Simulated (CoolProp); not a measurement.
A single-stage vapour-compression cycle with the fluid: evaporating at 195.15 K (dew point), condensing at 256.15 K (bubble point), superheat 5 K, subcooling 0 K, compressor efficiency 0.6, no pressure losses. The same conditions are run with several fluids, on thermodynamics alone (safety and materials aside).

Model: reference Helmholtz-energy equation of state of each fluid (CHF3 (R23): Penoncello 2003; hydrogen chloride: Thol 2018; ethane: Bücker 2006; nitrous oxide: Lemmon 2006; R115: Lemmon 2016), in CoolProp.

```
fluid              cooling COP  pressure ratio  discharge temperature (K)  refrigerating effect (kJ/kg)  volumetric capacity (kJ/m³)
-----------------  -----------  --------------  -------------------------  ----------------------------  ---------------------------
CHF3 (R23)                1.33            12.0                      372.0                           157                          878
hydrogen chloride         1.34            10.9                      514.8                           334                         1130
ethane                    1.36            8.90                      348.8                           316                         1040
nitrous oxide             1.33            10.8                      421.9                           255                         1270
R115                      1.40            20.9                      298.3                          85.4                         94.8
```
